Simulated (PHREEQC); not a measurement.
PHREEQC input (ion-association model, wateq4f.dat):

```
SOLUTION_SPECIES
  PO4-3 + 3H+ = H3PO4  # constants of phreeqc.dat
    -log_k 21.721
    -delta_h -10.1 kJ
SOLUTION 1
  temp 20
  units mol/kgw
  pH 7 charge
  P 0.28
  Na 0.84
  Cl 0.0017
  Rb 0.0017
END
```

Output (species under 1e-10 mol/kgw left out):

```
Initial solution 1.

-----------------------------Solution composition------------------------------

	Elements           Molality       Moles

	Cl                1.700e-03   1.700e-03
	Na                8.400e-01   8.400e-01
	P                 2.800e-01   2.800e-01
	Rb                1.700e-03   1.700e-03

----------------------------Description of solution----------------------------

                                       pH  =  12.386      Charge balance
                                       pe  =   4.000
                        Activity of water  =   0.981
                 Ionic strength (mol/kgw)  =   1.610e+00
                       Mass of water (kg)  =   1.000e+00
                 Total alkalinity (eq/kg)  =   5.600e-01
                       Temperature (°C)  =  20.00
                  Electrical balance (eq)  =  -9.895e-14
 Percent error, 100*(Cat-|An|)/(Cat+|An|)  =  -0.00
                               Iterations  =  11
                                  Total H  = 1.110715e+02
                                  Total O  = 5.665574e+01

----------------------------Distribution of species----------------------------

                                               Log       Log       Log    mole V
   Species          Molality    Activity  Molality  Activity     Gamma  cm³/mol

   OH-             2.952e-02   1.617e-02    -1.530    -1.791    -0.261     (0)
   H2O             5.551e+01   9.805e-01     1.744    -0.009     0.000     18.05
Cl            1.700e-03
   Cl-             1.700e-03   9.846e-04    -2.770    -3.007    -0.237     (0)
Na            8.400e-01
   Na+             8.335e-01   6.319e-01    -0.079    -0.199    -0.120     (0)
   NaHPO4-         6.547e-03   4.152e-03    -2.184    -2.382    -0.198     (0)
P             2.800e-01
   PO4-3           2.505e-01   3.335e-03    -0.601    -2.477    -1.876     (0)
   HPO4-2          2.298e-02   3.370e-03    -1.639    -2.472    -0.834     (0)
   NaHPO4-         6.547e-03   4.152e-03    -2.184    -2.382    -0.198     (0)
   H2PO4-          3.624e-08   2.299e-08    -7.441    -7.639    -0.198     (0)
Rb            1.700e-03
   Rb+             1.700e-03   1.555e-03    -2.770    -2.808    -0.039     (0)

------------------------------Saturation indices-------------------------------

  Phase               SI** log IAP   log K(293 K,   1 atm)

  H2(g)           -32.77    -35.90   -3.13  H2
  H2O(g)           -1.65     -0.01    1.64  H2O
  Halite           -4.78     -3.21    1.57  NaCl
  O2(g)           -19.39    -22.24   -2.85  O2

**For a gas, SI = log10(fugacity). Fugacity = pressure * phi / 1 atm.
  For ideal gases, phi = 1.
```

Precipitation was switched off in this run. Caution: at this ionic strength the ion-association model is outside its range; a Pitzer model would be the better tool where its parameters exist. Species that the database lacks are ignored. H3PO4, which wateq4f.dat lacks, is added to it with the constant of phreeqc.dat. Rows of some solids may be left out of the saturation table. The pe isn't typed and stays at its default of 4, so the indices of metals, sulfur and redox gases mean little.
